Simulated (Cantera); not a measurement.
An adiabatic, constant-volume homogeneous reactor starts with 5.31 % C2H4, 19.9 % O2, 74.8 % N2, equivalence ratio 0.80, at 1775 K and 0.987 atm.

Model: GRI-Mech 3.0 (53 species, 325 reactions), integrated in Cantera. GRI-Mech 3.0 was tuned for natural gas; its chemistry of ethylene as a main component is partial and can be far from experiment.

x: mole fraction; the columns are a selection and need not sum to one.

```csv
t (s),T (K),P (bar),x C2H4,x O2,x HCN,x H2O,x NO,x OH,x NO2
6.00e-6,1774,1.000,0.0527,0.199,<1e-12,3.88e-5,8.63e-12,1.82e-5,<1e-12
1.47e-5,2693,1.64,7.19e-7,0.0772,1.06e-5,0.0676,3.57e-5,0.0209,8.71e-9
3.59e-5,2831,1.71,<1e-12,0.0554,2.26e-10,0.0650,…,0.0274,…
8.77e-5,2958,1.77,<1e-12,0.0534,7.42e-10,0.0695,0.00375,0.0271,1.39e-6
0.000214,2983,1.78,<1e-12,0.0504,…,0.0710,…,0.0263,…
0.000524,2977,1.77,<1e-12,0.0474,2.09e-9,0.0716,0.0179,0.0256,6.66e-6
0.00128,2974,1.77,<1e-12,0.0464,2.30e-9,0.0717,0.0204,0.0253,7.52e-6
0.00313,2974,1.77,<1e-12,0.0464,2.31e-9,0.0717,0.0205,0.0253,7.55e-6
0.00766,2974,1.77,<1e-12,0.0464,2.31e-9,0.0717,0.0205,0.0253,7.55e-6
0.0187,2974,1.77,<1e-12,0.0464,2.31e-9,0.0717,0.0205,0.0253,7.55e-6
0.0458,2974,1.77,<1e-12,0.0464,2.31e-9,0.0717,0.0205,0.0253,7.55e-6
0.112,2974,1.77,<1e-12,0.0464,2.31e-9,0.0717,0.0205,0.0253,7.55e-6
0.274,2974,1.77,<1e-12,0.0464,2.31e-9,0.0717,0.0205,0.0253,7.55e-6
0.669,2974,1.77,<1e-12,0.0464,2.31e-9,0.0717,0.0205,0.0253,7.55e-6
1.64,2974,1.77,<1e-12,0.0464,2.31e-9,0.0717,0.0205,0.0253,7.55e-6
4.00,2974,1.77,<1e-12,0.0464,2.31e-9,0.0717,0.0205,0.0253,7.55e-6
```

Q: Some entries are withheld; supply them.

A: 
- 3.59e-5, x NO: 0.000851
- 3.59e-5, x NO2: 2.61e-7
- 0.000214, x HCN: 1.47e-9
- 0.000214, x NO: 0.0105
- 0.000214, x NO2: 3.97e-6
